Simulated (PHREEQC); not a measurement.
PHREEQC input (ion-association model, phreeqc.dat):

```
SOLUTION 1
  temp 25
  units mol/kgw
  pH 7 charge
  P 0.18
  K 0.18
  Na 0.02
  C(4) 1 CO2(g) -3.4
END
```

Output (species under 1e-12 mol/kgw left out):

```
Initial solution 1.

-----------------------------Solution composition------------------------------

	Elements           Molality       Moles

	C(4)              1.867e-05   1.867e-05  Equilibrium with CO2(g)
	K                 1.800e-01   1.800e-01
	Na                2.000e-02   2.000e-02
	P                 1.800e-01   1.800e-01

----------------------------Description of solution----------------------------

                                       pH  =   5.852      Charge balance
                                       pe  =   4.000
    Specific Conductance (µS/cm,  25°C)  = 16172
                        Density (g/cm³)  =   1.01453
                               Volume (L)  =   1.01026
                        Activity of water  =   0.994
                 Ionic strength (mol/kgw)  =   2.161e-01
                       Mass of water (kg)  =   1.000e+00
                 Total alkalinity (eq/kg)  =   2.000e-02
                       Total CO2 (mol/kg)  =   1.867e-05
                       Temperature (°C)  =  25.00
                  Electrical balance (eq)  =  -1.675e-11
 Percent error, 100*(Cat-|An|)/(Cat+|An|)  =  -0.00
                               Iterations  =  14
                                  Total H  = 1.113524e+02
                                  Total O  = 5.622626e+01

----------------------------Distribution of species----------------------------

                                               Log       Log       Log    mole V
   Species          Molality    Activity  Molality  Activity     Gamma  cm³/mol

   H+              1.768e-06   1.405e-06    -5.753    -5.852    -0.100      0.00
   OH-             1.022e-08   7.159e-09    -7.991    -8.145    -0.155     -3.46
   H2O             5.551e+01   9.936e-01     1.744    -0.003     0.000     18.07
C(4)          1.867e-05
   CO2             1.289e-05   1.355e-05    -4.890    -4.868     0.022     34.43
   HCO3-           5.748e-06   4.261e-06    -5.241    -5.370    -0.130     25.59
   NaHCO3          3.359e-08   3.530e-08    -7.474    -7.452     0.022      1.80
   CO3-2           4.708e-10   1.423e-10    -9.327    -9.847    -0.520     -3.53
   NaCO3-          5.249e-11   3.902e-11   -10.280   -10.409    -0.129      0.39
   (CO2)2          3.205e-12   3.368e-12   -11.494   -11.473     0.022     68.87
K             1.800e-01
   K+              1.783e-01   1.258e-01    -0.749    -0.900    -0.151      9.36
   KHPO4-          1.734e-03   1.286e-03    -2.761    -2.891    -0.130     38.77
Na            2.000e-02
   Na+             1.980e-02   1.473e-02    -1.703    -1.832    -0.128     -0.91
   NaHPO4-         2.031e-04   1.505e-04    -3.692    -3.822    -0.130     48.99
   NaHCO3          3.359e-08   3.530e-08    -7.474    -7.452     0.022      1.80
   NaCO3-          5.249e-11   3.902e-11   -10.280   -10.409    -0.129      0.39
P             1.800e-01
   H2PO4-          1.600e-01   1.186e-01    -0.796    -0.926    -0.130     33.86
   HPO4-2          1.808e-02   5.241e-03    -1.743    -2.281    -0.538      8.35
   KHPO4-          1.734e-03   1.286e-03    -2.761    -2.891    -0.130     38.77
   NaHPO4-         2.031e-04   1.505e-04    -3.692    -3.822    -0.130     48.99
   H3PO4           2.334e-05   2.453e-05    -4.632    -4.610     0.022     47.41
   PO4-3           3.553e-08   1.682e-09    -7.449    -8.774    -1.325    -19.77

------------------------------Saturation indices-------------------------------

  Phase               SI** log IAP   log K(298 K,   1 atm)

  CO2(g)           -3.40     -4.87   -1.47  CO2	 Pressure   0.0 atm, phi 1.000
  H2(g)           -19.75    -22.85   -3.10  H2
  H2O(g)           -1.51     -0.00    1.50  H2O
  O2(g)           -43.78    -46.68   -2.89  O2

**For a gas, SI = log10(fugacity). Fugacity = pressure * phi / 1 atm.
  For ideal gases, phi = 1.
```

No solid was allowed to form. Rows of some solids may be left out of the saturation table. The pe isn't typed and stays at its default of 4, so the indices of metals, sulfur and redox gases mean little.
